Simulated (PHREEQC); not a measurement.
Predominance of S at 10 °C: total S 2e-06 mol/kgw, P 0.0027, in an inert sodium salt; pH is set by adding NaOH or an inert acid, and the ionic strength runs from 0.11 to 0.23 mol/kgw over the map. No CO2 enters from the air. The second axis is pe, inside the stability field of water, with full redox equilibrium. The run lets Mirabilite, Sulfur precipitate or redissolve, and no other solid. The polysulfide entries of wateq4f.dat were taken out for this run. Each point names the form that holds most of the S.

Equilibrium calculation in PHREEQC: ion-association model, wateq4f.dat.

### Question
At pe = -5.5, how does the predominant form change with pH (grid from 6 to 13, step 1)?

### Answer
H2S (aq) at pH 6 to 7; HS- at pH 8; SO4-2 at pH 9 to 13.

### Question
At pe = -1, how does the predominant form change with pH (grid from 2 to 13, step 1)?

### Answer
H2S (aq) at pH 2 to 5; SO4-2 at pH 6 to 13.

Phases and species missing from the database can't appear, and slow reactions may keep a real system off this map. H3PO4, which wateq4f.dat lacks, is added to it with the constant of phreeqc.dat. Away from 25 °C the constants follow the database's enthalpies or fits; those with neither stay at their 25 °C values.
